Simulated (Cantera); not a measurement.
Predominance diagram of Li at 1050 K against the partial pressures of N₂ and Cl₂ (log10, bar). Cantera with NASA thermochemical tables; ideal gases at 1 bar, condensed phases pure. Candidates: Li(l), LiCl(l), Li₃N(s). Only these pure phases compete in this equilibrium. 

Which phase is stable at these pairs, and which metal-bearing vapour leads over it? (-2.9, -19.5); (-20.5, 1); (-1.5, -35.9); (-14.7, 1); (-13.2, -19.5); (-20.5, -7.2); (-14.7, -15.4)


| log p(N₂) | log p(Cl₂) | phase | chief vapour | log p (bar) |
|---|---|---|---|---|
| -2.9 | -19.5 | LiCl(l) | Li₂Cl₂ | -3.1 |
| -20.5 | 1 | LiCl(l) | Li₂Cl₂ | -3.1 |
| -1.5 | -35.9 | Li₃N(s) | Li | -2.8 |
| -14.7 | 1 | LiCl(l) | Li₂Cl₂ | -3.1 |
| -13.2 | -19.5 | LiCl(l) | Li₂Cl₂ | -3.1 |
| -20.5 | -7.2 | LiCl(l) | Li₂Cl₂ | -3.1 |
| -14.7 | -15.4 | LiCl(l) | Li₂Cl₂ | -3.1 |
